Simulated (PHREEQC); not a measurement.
**Reverse-osmosis reject (model solution)**

Synthetic water in mmol/kgw, 45 °C, pH 8:

```
constituent           mmol/kgw
--------------------  --------
Na                        51.1
K                         24.4
Ca                         2.2
Mg                          13
Cl                        68.3
S(6)                      16.9
Alkalinity (meq/kgw)      1.26
Si                      0.0148
```

Valence states are taken as typed.

Computed with PHREEQC (Pitzer model, pitzer.dat).

### Question
Give the saturation index SI = log(IAP/K) of SiO2(a) (SiO2), Hexahydrite (MgSO4:6H2O), Syngenite (K2Ca(SO4)2:H2O), before anything precipitates. Which could form?

### Answer
SiO2(a) -2.34; Hexahydrite -3.20; Syngenite -4.72. All of them are undersaturated. (pH 8.00.)

Constants without temperature data keep their 25 °C values here.

A positive SI says that a solid can form, not how fast.
